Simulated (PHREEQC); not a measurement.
Predominance of Cu at 10 °C: total Cu 0.003 mol/kgw, in an inert sodium salt; pH is set by adding NaOH or an inert acid, and the ionic strength runs from 0.022 to 0.15 mol/kgw over the map. No CO2 enters from the air. The second axis is pe, inside the stability field of water, with full redox equilibrium. The run lets Tenorite, CuMetal, Cuprite precipitate or redissolve, and no other solid.  Each point names the form that holds most of the Cu.

The numbers come from PHREEQC with the ion-association model, wateq4f.dat.

Question: Which form predominates at each of these points? (1) pH 9, pe 8 (Eh 0.45 V); (2) pH 13, pe 8 (Eh 0.45 V); (3) pH 4, pe 12 (Eh 0.67 V); (4) pH 4, pe -1 (Eh -0.06 V); (5) pH 7, pe 3 (Eh 0.17 V); (6) pH 3, pe -1 (Eh -0.06 V); (7) pH 2, pe 7 (Eh 0.39 V).

Answer: (1) Tenorite (solid); (2) Tenorite (solid); (3) Cu+2; (4) CuMetal (solid); (5) Cuprite (solid); (6) CuMetal (solid); (7) Cu+2.

Phases and species missing from the database can't appear, and slow reactions may keep a real system off this map. Constants without temperature data keep their 25 °C values here.
